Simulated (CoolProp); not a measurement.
R1234ze(E) at 293.15 K and 0.209 MPa is compressed adiabatically to 0.347 MPa with isentropic efficiency 0.85. Each further row changes one setting.

The numbers come from the reference Helmholtz-energy equation of state, Thol 2016 in CoolProp.

```csv
case,work (kJ/kg),final temperature (K),final density (kg/m³)
as stated,___,___,___
efficiency 1,10.4,___,16.8
efficiency 0.65,___,313.2,16.4
```

Q: Complete the blanks.

A: 
- as stated, work (kJ/kg): 12.2
- as stated, final temperature (K): 309.2
- as stated, final density (kg/m³): 16.6
- efficiency 1, final temperature (K): 307.3
- efficiency 0.65, work (kJ/kg): 16.0
